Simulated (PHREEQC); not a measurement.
PHREEQC input (ion-association model, wateq4f.dat):

```
SOLUTION_SPECIES
  PO4-3 + 3H+ = H3PO4  # constants of phreeqc.dat
    -log_k 21.721
    -delta_h -10.1 kJ
SOLUTION 1
  temp 20
  units mol/kgw
  pH 7 charge
  P 0.17
  Cl 0.36
END
```

Output (species under 1e-08 mol/kgw left out):

```
Initial solution 1.

-----------------------------Solution composition------------------------------

	Elements           Molality       Moles

	Cl                3.600e-01   3.600e-01
	P                 1.700e-01   1.700e-01

----------------------------Description of solution----------------------------

                                       pH  =   0.546      Charge balance
                                       pe  =   4.000
                        Activity of water  =   0.985
                 Ionic strength (mol/kgw)  =   3.663e-01
                       Mass of water (kg)  =   1.000e+00
                 Total alkalinity (eq/kg)  =  -5.300e-01
                       Temperature (°C)  =  20.00
                  Electrical balance (eq)  =  -4.283e-14
 Percent error, 100*(Cat-|An|)/(Cat+|An|)  =  -0.00
                               Iterations  =  11
                                  Total H  = 1.118824e+02
                                  Total O  = 5.618622e+01

----------------------------Distribution of species----------------------------

                                               Log       Log       Log    mole V
   Species          Molality    Activity  Molality  Activity     Gamma  cm³/mol

   H+              3.663e-01   2.844e-01    -0.436    -0.546    -0.110      0.00
   H2O             5.551e+01   9.848e-01     1.744    -0.007     0.000     18.05
Cl            3.600e-01
   Cl-             3.600e-01   2.405e-01    -0.444    -0.619    -0.175     (0)
P             1.700e-01
   H3PO4           1.637e-01   1.781e-01    -0.786    -0.749     0.037     (0)
   H2PO4-          6.349e-03   4.518e-03    -2.197    -2.345    -0.148     (0)

------------------------------Saturation indices-------------------------------

  Phase               SI** log IAP   log K(293 K,   1 atm)

  H2(g)            -9.09    -12.22   -3.13  H2
  H2O(g)           -1.65     -0.01    1.64  H2O
  O2(g)           -66.74    -69.59   -2.85  O2

**For a gas, SI = log10(fugacity). Fugacity = pressure * phi / 1 atm.
  For ideal gases, phi = 1.
```

No solid was allowed to form. Complexes and solids missing from the database can't appear. H3PO4, which wateq4f.dat lacks, is added to it with the constant of phreeqc.dat. Rows of some solids may be left out of the saturation table. The pe isn't typed and stays at its default of 4, so the indices of metals, sulfur and redox gases mean little.
